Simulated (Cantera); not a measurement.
Input (Python, Cantera):

```python
import numpy as np
import cantera as ct

gas = ct.Solution("gri30.yaml")
gas.TPX = 1100, 690000, {'C2H6': 0.0072, 'O2': 0.028, 'N2': 1}
reactor = ct.IdealGasConstPressureReactor(gas, energy="off", clone=False)
net = ct.ReactorNet([reactor])
net.rtol, net.atol = 1e-08, 1e-18
show = ['C2H6', 'O2', 'C2H4', 'C2H', 'CH2', 'NO']
times = np.geomspace(0.0004, 4, 9)

steps = ct.SolutionArray(gas, extra=["t"])
rows = []
print(f"{'t/s':>10s}{'T/K':>9s}{'P/Pa':>11s}" + "".join(f"{s:>11s}" for s in show))
for t in times:
    while net.time < t:
        t_next = net.step()
        steps.append(gas.state, t=t_next)
    rows.append([np.interp(t, steps.t, y) for y in (steps.T, steps.P, *steps(*show).X.T)])
    print(f"{t:10.3e}{rows[-1][0]:9.1f}{rows[-1][1]:11.4g}" + "".join(f"{x:11.3e}" for x in rows[-1][2:]))
rate = np.gradient(steps.T, steps.t)
print("integrator steps:", len(steps.t))
if steps.T.max() > steps.T[0] + 200:
    print(f"time of steepest temperature rise: {steps.t[rate.argmax()]:.4e} s")
gas.TPX = 1100, 690000, {'C2H6': 0.0072, 'O2': 0.028, 'N2': 1}
gas.equilibrate("TP")
print(f"equilibrium (TP): T = {gas.T:.1f} K  " + "  ".join(f"{s} {gas[s].X[0]:.3e}" for s in show))
```

Output:

```
       t/s      T/K       P/Pa       C2H6         O2       C2H4        C2H        CH2         NO
 4.000e-04   1100.0    6.9e+05  6.955e-03  2.705e-02  2.719e-07  1.005e-24  1.360e-15  7.926e-20
 1.265e-03   1100.0    6.9e+05  6.953e-03  2.705e-02  1.467e-06  7.197e-23  2.851e-15  7.645e-19
 4.000e-03   1100.0    6.9e+05  6.943e-03  2.704e-02  1.041e-05  1.363e-20  8.405e-15  1.222e-17
 1.265e-02   1100.0    6.9e+05  6.751e-03  2.694e-02  1.975e-04  4.314e-17  3.947e-14  3.841e-16
 4.000e-02   1100.0    6.9e+05  6.538e-07  8.343e-03  6.927e-05  1.281e-12  3.784e-10  2.139e-10
 1.265e-01   1100.0    6.9e+05  1.673e-11  5.406e-03  1.235e-10  3.161e-19  2.200e-13  6.505e-10
 4.000e-01   1100.0    6.9e+05  3.517e-18  3.512e-03  4.845e-17  3.144e-25  6.277e-17  1.430e-09
 1.265e+00   1100.0    6.9e+05  7.723e-27  2.819e-03  4.782e-24  2.625e-30  9.382e-22  1.104e-09
 4.000e+00   1100.0    6.9e+05  2.769e-34  2.706e-03  5.024e-29  3.047e-32  5.288e-26  8.653e-10
integrator steps: 2694
equilibrium (TP): T = 1100.0 K  C2H6 1.285e-70  O2 2.690e-03  C2H4 1.642e-61  C2H 7.682e-62  CH2 2.852e-44  NO 1.069e-05
```

Model: GRI-Mech 3.0 (53 species, 325 reactions), integrated in Cantera. The temperature is held fixed by assumption; the heat of reaction is taken as removed at once.
